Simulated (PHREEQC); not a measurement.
A made-up water analysis in mg/kgw, 48 °C, pH 2.11, pe 8.6:

| constituent | mg/kgw |
|---|---|
| Na | 138 |
| K | 45.5 |
| Ca | 93.4 |
| Mg | 12.2 |
| Cl | 161 |
| S(6) as SO4 | 1140 |
| Ba | 0.696 |
| Mn(2) | 0.0941 |
| B | 0.0205 |

Valence states are taken as typed.

Model: ion-association model, phreeqc.dat, run in PHREEQC.

Each row changes one thing in this solution. Precipitation was switched off in this run.

| case | ionic strength (mol/kgw) | SO4-2 (mol/kgw) | HSO4- (mol/kgw) | Ca+2 (mol/kgw) | K+ (mol/kgw) | CaSO4 (mol/kgw) | SI of Gypsum (CaSO4:2H2O) | SI of Barite (BaSO4) |
|---|---|---|---|---|---|---|---|---|
| as made | 0.0288 | 0.00604 | 0.00484 | 0.00169 | 0.00113 | 0.000584 | -0.93 | +1.31 |
| all concentrations times 3 at the same typed pH | (withheld) | (withheld) | 0.0122 | 0.00416 | 0.00324 | 0.00257 | -0.29 | +1.91 |
| K from 45.5 to 136 mg/kgw | 0.0300 | 0.00603 | 0.00479 | 0.00170 | 0.00337 | 0.000575 | -0.94 | +1.31 |

**Question.** Fill in the missing entries.

**Answer.** 
- all concentrations times 3 at the same typed pH, ionic strength (mol/kgw): 0.0757
- all concentrations times 3 at the same typed pH, SO4-2 (mol/kgw): 0.0188

Complexes and solids missing from the database can't appear. Some of these states are supersaturated (in Barite, for instance). Constants without temperature data keep their 25 °C values here.
